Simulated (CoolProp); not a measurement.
A single-stage vapour-compression cycle with the fluid: evaporating at 261.15 K (dew point), condensing at 285.15 K (bubble point), superheat 8 K, subcooling 2 K, compressor efficiency 0.85, no pressure losses. The same conditions are run with several fluids, on thermodynamics alone (safety and materials aside).

Computed with CoolProp (reference Helmholtz-energy equation of state of each fluid (n-perfluoropentane: Gao 2022; chloromethane (R40): Thol 2014; R404A: Lemmon 2003; isopentane: Lemmon 2006; propylene: Lemmon 2013; R123: Younglove 1994)). Blends and air are pseudo-pure fits.

| fluid | cooling COP | pressure ratio | discharge temperature (K) | refrigerating effect (kJ/kg) | volumetric capacity (kJ/m³) |
|---|---|---|---|---|---|
| n-perfluoropentane | 8.32 | 3.10 | 285.2 | [?] | [?] |
| chloromethane (R40) | [?] | 2.34 | 328.6 | [?] | 1520 |
| R404A | 7.98 | 2.18 | 299.2 | [?] | 2990 |
| isopentane | 8.68 | [?] | 294.9 | 337 | 220 |
| propylene | 8.32 | 2.05 | 303.6 | 354 | 2910 |
| R123 | 8.68 | [?] | 300.2 | 169 | [?] |

Fill in the missing entries.


- n-perfluoropentane, refrigerating effect (kJ/kg): 85.9
- n-perfluoropentane, volumetric capacity (kJ/m³): 185
- chloromethane (R40), cooling COP: 8.39
- chloromethane (R40), refrigerating effect (kJ/kg): 388
- R404A, refrigerating effect (kJ/kg): 153
- isopentane, pressure ratio: 2.83
- R123, pressure ratio: 3.00
- R123, volumetric capacity (kJ/m³): 214

The compression ends wet for: n-perfluoropentane.
